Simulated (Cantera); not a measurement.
A perfectly stirred reactor is fed with 0.455 % C2H4, 0.692 % O2, 98.9 % N2, equivalence ratio 2.0, at 740000 Pa; it is held at 1423 K, and followed from long to short residence time.

Cantera simulation using GRI-Mech 3.0 (53 species, 325 reactions); the numbers are that mechanism's predictions, not measurements. GRI-Mech 3.0 was tuned for natural gas; its chemistry of ethylene as a main component is partial and can be far from experiment.

### Question
Predict: x(C2H4) at τ = 0.420 s; x(O2) at τ = 0.420 s; x(CO) at τ = 0.420 s; x(CO2) at τ = 0.420 s; x(CH2O) at τ = 0.420 s; x(C2H4) at τ = 44.0 ms; x(O2) at τ = 44.0 ms; x(CO) at τ = 44.0 ms; x(CO2) at τ = 44.0 ms; x(CH2O) at τ = 44.0 ms.

### Answer
```json
{
  "x(C2H4) at τ = 0.420 s": "9.24e-5",
  "x(O2) at τ = 0.420 s": "0.000207",
  "x(CO) at τ = 0.420 s": "0.00441",
  "x(CO2) at τ = 0.420 s": "0.00210",
  "x(CH2O) at τ = 0.420 s": "1.22e-6",
  "x(C2H4) at τ = 44.0 ms": "0.000216",
  "x(O2) at τ = 44.0 ms": "0.000502",
  "x(CO) at τ = 44.0 ms": "0.00478",
  "x(CO2) at τ = 44.0 ms": "0.00161",
  "x(CH2O) at τ = 44.0 ms": "3.36e-6"
}
```
